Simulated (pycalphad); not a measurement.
**Invariant reactions of Al-Mg**

CALPHAD calculation (pycalphad, COST 507 light-alloy database (1999)), 1 atm. No gas phase is included, though pure Mg would boil below 1327 °C. The data set is of 1999 and partly superseded. Diffusion is slow at the low end, where real alloys seldom reach equilibrium.

| type | reaction on cooling | T (°C) | Mg in phase 1 (at.%) | Mg in phase 2 (at.%) | Mg in phase 3 (at.%) |
|---|---|---|---|---|---|
| eutectic | LIQUID → FCC_A1 + ALMG_BETA | 450.5 | 16.6 | 36.2 | 38.9 |
| eutectic | LIQUID → ALMG_BETA + ALMG_GAMMA | 449.5 | 38.9 | 42.4 | 48.0 |
| eutectic | LIQUID → ALMG_GAMMA + HCP_A3 | 436.3 | 60.1 | 69.0 | 88.4 |

Phases 1 to 3 are ordered by rising Mg content. The map covers 77 °C to 1327 °C; reactions that its mapper missed or could not classify are not listed.

Database names, with the compositions (at.%) that they take in these runs: ALMG_GAMMA: Mg 49-60 Al 40-51; ALMG_BETA: Al 61 Mg 39. FCC_A1 is fcc; HCP_A3 is hcp.
